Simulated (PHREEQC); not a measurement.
PHREEQC input (ion-association model, phreeqc.dat):

```
SOLUTION 1
  temp 47
  units mmol/kgw
  pH 7 charge
  Si 0.00024
  S(6) 0.21
  Cu(2) 0.21
END
```

Output (species under 1e-12 mol/kgw left out):

```
Initial solution 1.

-----------------------------Solution composition------------------------------

	Elements           Molality       Moles

	Cu(2)             2.100e-04   2.100e-04
	S(6)              2.100e-04   2.100e-04
	Si                2.400e-07   2.400e-07

----------------------------Description of solution----------------------------

                                       pH  =   5.487      Charge balance
                                       pe  =   4.000
    Specific Conductance (µS/cm,  47°C)  = 82
                        Density (g/cm³)  =   0.98939
                               Volume (L)  =   1.01076
                        Activity of water  =   1.000
                 Ionic strength (mol/kgw)  =   8.086e-04
                       Mass of water (kg)  =   1.000e+00
                 Total alkalinity (eq/kg)  =   1.151e-16
                       Temperature (°C)  =  47.00
                  Electrical balance (eq)  =   1.929e-16
 Percent error, 100*(Cat-|An|)/(Cat+|An|)  =   0.00
                               Iterations  =   9
                                  Total H  = 1.110124e+02
                                  Total O  = 5.550706e+01

----------------------------Distribution of species----------------------------

                                               Log       Log       Log    mole V
   Species          Molality    Activity  Molality  Activity     Gamma  cm³/mol

   H+              3.365e-06   3.259e-06    -5.473    -5.487    -0.014      0.00
   OH-             1.449e-08   1.401e-08    -7.839    -7.854    -0.015     -3.78
   H2O             5.551e+01   1.000e+00     1.744    -0.000     0.000     18.21
Cu(2)         2.100e-04
   Cu+2            1.996e-04   1.750e-04    -3.700    -3.757    -0.057    -27.05
   CuSO4           7.298e-06   7.300e-06    -5.137    -5.137     0.000     15.17
   Cu2(OH)2+2      1.103e-06   9.642e-07    -5.958    -6.016    -0.058     (0)
   CuOH+           5.551e-07   5.368e-07    -6.256    -6.270    -0.015     (0)
   Cu(OH)2         3.441e-07   3.441e-07    -6.463    -6.463     0.000     (0)
S(6)          2.100e-04
   SO4-2           2.026e-04   1.774e-04    -3.693    -3.751    -0.058     16.00
   CuSO4           7.298e-06   7.300e-06    -5.137    -5.137     0.000     15.17
   HSO4-           9.765e-08   9.443e-08    -7.010    -7.025    -0.015     41.20
Si            2.400e-07
   H4SiO4          2.400e-07   2.400e-07    -6.620    -6.620     0.000     50.65
   H3SiO4-         2.188e-11   2.115e-11   -10.660   -10.675    -0.015     28.12

------------------------------Saturation indices-------------------------------

  Phase               SI** log IAP   log K(320 K,   1 atm)

  Chalcedony       -3.31     -6.62   -3.31  SiO2
  H2(g)           -19.08    -22.21   -3.13  H2
  H2O(g)           -0.98     -0.00    0.98  H2O
  O2(g)           -38.33    -41.34   -3.02  O2
  Quartz           -2.94     -6.62   -3.68  SiO2
  SiO2(a)          -4.08     -6.62   -2.54  SiO2

**For a gas, SI = log10(fugacity). Fugacity = pressure * phi / 1 atm.
  For ideal gases, phi = 1.
```

This is a speciation only: nothing precipitates in the calculation. Constants without temperature data keep their 25 °C values here. Rows of some solids may be left out of the saturation table. The pe isn't typed and stays at its default of 4, so the indices of metals, sulfur and redox gases mean little. Solids whose constants lack an enthalpy keep their 25 °C log K in the table.
